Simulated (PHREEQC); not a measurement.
Part of a PHREEQC output (Pitzer model, pitzer.dat) (species under 1e-09 mol/kgw left out):

```
Initial solution 1.

-----------------------------Solution composition------------------------------

	Elements           Molality       Moles

	Ca                1.440e-02   1.440e-02
	Cl                3.385e-02   3.385e-02
	K                 1.414e-02   1.414e-02
	Mg                2.514e-03   2.514e-03
	Mn                4.387e-05   4.387e-05
	Na                5.568e-02   5.568e-02
	S(6)              3.654e-02   3.654e-02
	Sr                1.541e-04   1.541e-04

----------------------------Description of solution----------------------------

                                       pH  =   2.520
                                       pe  =   4.000
    Specific Conductance (µS/cm,  50°C)  = 17851
                        Density (g/cm³)  =   0.99394
                               Volume (L)  =   1.01335
                        Activity of water  =   0.998
                 Ionic strength (mol/kgw)  =   1.529e-01
                       Mass of water (kg)  =   1.000e+00
                 Total alkalinity (eq/kg)  =  -9.694e-03
                       Temperature (°C)  =  50.00
                  Electrical balance (eq)  =   6.807e-03
 Percent error, 100*(Cat-|An|)/(Cat+|An|)  =   3.25
                               Iterations  =  10
                         Gamma iterations  =   3
                      Osmotic coefficient  =   0.83114
                         Density of water  =   0.98803
                                  Total H  = 1.110221e+02
                                  Total O  = 5.565237e+01

----------------------------Distribution of species----------------------------

                                                    MacInnes  MacInnes
                                MacInnes       Log       Log       Log    mole V
   Species          Molality    Activity  Molality  Activity     Gamma  cm³/mol

   H+              4.135e-03   3.020e-03    -2.384    -2.520    -0.136      0.00
   H2O             5.551e+01   9.976e-01     1.744    -0.001     0.000     18.23
Ca            1.440e-02
   Ca+2            1.440e-02   3.044e-03    -1.842    -2.517    -0.675    -17.16
Cl            3.385e-02
   Cl-             3.385e-02   2.474e-02    -1.470    -1.607    -0.136     18.64
K             1.414e-02
   K+              1.414e-02   1.047e-02    -1.849    -1.980    -0.130      9.91
Mg            2.514e-03
   Mg+2            2.514e-03   6.360e-04    -2.600    -3.197    -0.597    -21.77
Mn            4.387e-05
   Mn+2            4.387e-05   1.042e-05    -4.358    -4.982    -0.624    -17.75
Na            5.568e-02
   Na+             5.568e-02   4.192e-02    -1.254    -1.378    -0.123     -0.08
S(6)          3.654e-02
   SO4-2           3.098e-02   6.952e-03    -1.509    -2.158    -0.649     17.48
   HSO4-           5.559e-03   4.121e-03    -2.255    -2.385    -0.130     41.67
Sr            1.541e-04
   Sr+2            1.541e-04   3.362e-05    -3.812    -4.473    -0.661    -17.40

------------------------------Saturation indices-------------------------------

  Phase               SI** log IAP   log K(323 K,   1 atm)

  Arcanite         -4.49     -6.12   -1.63  K2SO4
  Bischofite      -10.70     -6.42    4.28  MgCl2:6H2O
  Brucite         -14.08    -24.68  -10.60  Mg(OH)2
  Carnallite      -14.45    -10.00    4.45  KMgCl3:6H2O
  Celestite         0.17     -6.63   -6.80  SrSO4
  Epsomite         -3.67     -5.36   -1.69  MgSO4:7H2O
  Glaserite        -8.17    -11.63   -3.46  NaK3(SO4)2
  Glauberite       -3.93     -9.59   -5.66  Na2Ca(SO4)2
  Goergeyite       -0.82    -29.49  -28.67  K2Ca5(SO4)6H2O
  Gypsum           -0.01     -4.68   -4.66  CaSO4:2H2O
  H2O(g)           -0.92     -0.00    0.92  H2O
  Halite           -4.60     -2.98    1.62  NaCl
  Hexahydrite      -3.72     -5.36   -1.64  MgSO4:6H2O
  Kainite          -8.75     -8.94   -0.19  KMgClSO4:3H2O
  Kieserite        -4.59     -5.36   -0.77  MgSO4:H2O
  Leonhardite      -4.47     -5.36   -0.89  MgSO4:4H2O
  Leonite          -7.50    -11.48   -3.98  K2Mg(SO4)2:4H2O
  MgCl2_2H2O      -19.05     -6.41   12.64  MgCl2:2H2O
  MgCl2_4H2O      -12.89     -6.41    6.47  MgCl2:4H2O
  Mirabilite       -4.56     -4.92   -0.36  Na2SO4:10H2O
  Misenite        -35.26    -46.06  -10.81  K8H6(SO4)7
  Pentahydrite     -4.07     -5.36   -1.28  MgSO4:5H2O
  Polyhalite       -7.08    -20.82  -13.74  K2MgCa2(SO4)4:2H2O
  Portlandite     -18.81    -24.00   -5.19  Ca(OH)2
  Schoenite        -7.15    -11.48   -4.33  K2Mg(SO4)2:6H2O
  Sylvite          -4.70     -3.59    1.12  KCl
  Syngenite        -3.92    -10.79   -6.87  K2Ca(SO4)2:H2O
  Thenardite       -4.49     -4.91   -0.42  Na2SO4

**For a gas, SI = log10(fugacity). Fugacity = pressure * phi / 1 atm.
  For ideal gases, phi = 1.
```

Question: What share of the S does its main species hold, and what mean charge does dissolved S carry?

Answer: SO4-2 holds 85 % of the S; over all its species the charge per S is -1.85.

This is a speciation only: nothing precipitates in the calculation. Saturation is exceeded, for instance for Celestite; the values hold only as long as no solid forms. Constants without temperature data keep their 25 °C values here. Rows of some solids may be left out of the saturation table. The pe isn't typed and stays at its default of 4, so the indices of metals, sulfur and redox gases mean little. Solids whose constants lack an enthalpy keep their 25 °C log K in the table.
